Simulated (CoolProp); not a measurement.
A simple Rankine cycle with CF3OCH3 (HFE-143m): condensing at 292.15 K, boiler at 2.11 MPa, turbine inlet 390.9 K, turbine efficiency 0.8, pump efficiency 0.6, no recuperator. Each further row changes one setting.

Computed with CoolProp (reference Helmholtz-energy equation of state, Akasaka 2012).

```tsv
case	thermal efficiency (%)	net work (kJ/kg)	heat in (kJ/kg)	turbine exit temperature (K)	volume ratio over the turbine
as stated	10.7	28.3	265	343.2	4.57
turbine inlet 410.9 K	10.7	31.1	___	364.6	___
condensing temperature 284.15 K	___	33.4	276	336.6	5.84
boiler pressure 1.48 MPa	___	___	___	356.9	3.09
turbine efficiency 0.7	9.2	24.5	265	346.8	4.63
```

Fill in the missing entries.


- turbine inlet 410.9 K, heat in (kJ/kg): 291
- turbine inlet 410.9 K, volume ratio over the turbine: 4.45
- condensing temperature 284.15 K, thermal efficiency (%): 12.1
- boiler pressure 1.48 MPa, thermal efficiency (%): 8.5
- boiler pressure 1.48 MPa, net work (kJ/kg): 23.4
- boiler pressure 1.48 MPa, heat in (kJ/kg): 275
